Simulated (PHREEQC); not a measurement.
PHREEQC input (ion-association model, phreeqc.dat):

```
SOLUTION 1
  temp 79
  units mmol/kgw
  pH 7 charge
  Br 2.7
  Na 2.7
END
```

Output (species under 1e-10 mol/kgw left out):

```
Initial solution 1.

-----------------------------Solution composition------------------------------

	Elements           Molality       Moles

	Br                2.700e-03   2.700e-03
	Na                2.700e-03   2.700e-03

----------------------------Description of solution----------------------------

                                       pH  =   6.303      Charge balance
                                       pe  =   4.000
    Specific Conductance (µS/cm,  79°C)  = 805
                        Density (g/cm³)  =   0.97261
                               Volume (L)  =   1.02844
                        Activity of water  =   1.000
                 Ionic strength (mol/kgw)  =   2.701e-03
                       Mass of water (kg)  =   1.000e+00
                 Total alkalinity (eq/kg)  =  -2.134e-15
                       Temperature (°C)  =  79.00
                  Electrical balance (eq)  =   2.212e-15
 Percent error, 100*(Cat-|An|)/(Cat+|An|)  =   0.00
                               Iterations  =   4
                                  Total H  = 1.110124e+02
                                  Total O  = 5.550622e+01

----------------------------Distribution of species----------------------------

                                               Log       Log       Log    mole V
   Species          Molality    Activity  Molality  Activity     Gamma  cm³/mol

   H+              5.280e-07   4.978e-07    -6.277    -6.303    -0.026      0.00
   OH-             5.280e-07   4.951e-07    -6.277    -6.305    -0.028     -4.58
   H2O             5.551e+01   9.999e-01     1.744    -0.000     0.000     18.53
Br            2.700e-03
   Br-             2.700e-03   2.531e-03    -2.569    -2.597    -0.028     24.74
Na            2.700e-03
   Na+             2.700e-03   2.535e-03    -2.569    -2.596    -0.027      0.09

------------------------------Saturation indices-------------------------------

  Phase               SI** log IAP   log K(352 K,   1 atm)

  H2(g)           -20.82    -23.95   -3.13  H2
  H2O(g)           -0.35     -0.00    0.35  H2O
  O2(g)           -26.61    -29.72   -3.10  O2

**For a gas, SI = log10(fugacity). Fugacity = pressure * phi / 1 atm.
  For ideal gases, phi = 1.
```

Precipitation was switched off in this run. At this temperature some constants are extrapolated from 25 °C, and those without enthalpy data are left unchanged. Rows of some solids may be left out of the saturation table. The pe isn't typed and stays at its default of 4, so the indices of metals, sulfur and redox gases mean little. Solids whose constants lack an enthalpy keep their 25 °C log K in the table.
